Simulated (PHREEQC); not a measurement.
1.3 g of hydrous ferric oxide (600 m²/g; 0.2 weak and 0.005 strong sites per Fe, Dzombak-Morel constants, diffuse double layer) in 1 kg of water with 0.1 mol/kgw of an inert sodium salt and 0.011 mmol/kgw CuSO4 and 0.48 mmol/kgw BaCl2, at 25 °C; the pH is set by adding NaOH or the inert anion's acid. Oxygen is held at 0.21 atm. CO2 from the air is kept out. Precipitation was switched off in this run.

Base run: PHREEQC, ion-association model, wateq4f.dat. Each further column changes one thing. The table gives S sorbed (%).

| pH | base | no electrostatic term (-no_edl) | background salt from 0.1 to 0.01 mol/kgw | oxide from 1.3 to 6.5 g/kgw | 0.00061 mol/kgw ZnCl2 added |
|---|---|---|---|---|---|
| 3 | 99.7 | 0.3 | 100.0 | 99.9 | 99.7 |
| 3.5 | 99.7 | 0.3 | 100.0 | 99.9 | 99.7 |
| 4 | 99.6 | 0.3 | 100.0 | 99.9 | 99.6 |
| 5 | 98.5 | 0.3 | 99.9 | 99.7 | 98.5 |
| 5.5 | 95.8 | 0.3 | 99.6 | 99.1 | 95.8 |
| 6 | 86.1 | 0.3 | 97.7 | 96.9 | 87.4 |
| 6.5 | 59.0 | 0.3 | 87.2 | 87.8 | 68.6 |
| 7 | 23.1 | 0.4 | 51.2 | 59.8 | 40.1 |
| 8 | 1.0 | 0.5 | 2.0 | 4.5 | 2.6 |
| 8.5 | 0.2 | 0.4 | 0.3 | 0.7 | 0.4 |
| 9 | 0.0 | 0.3 | 0.0 | 0.1 | 0.1 |

In at least one series the solution becomes supersaturated in solids that the run did not let form, among them Barite. The database's constant for dissolved Cu(OH)2 is higher than later reviews accept. The oxide is taken as insoluble; below pH 4 it would dissolve.
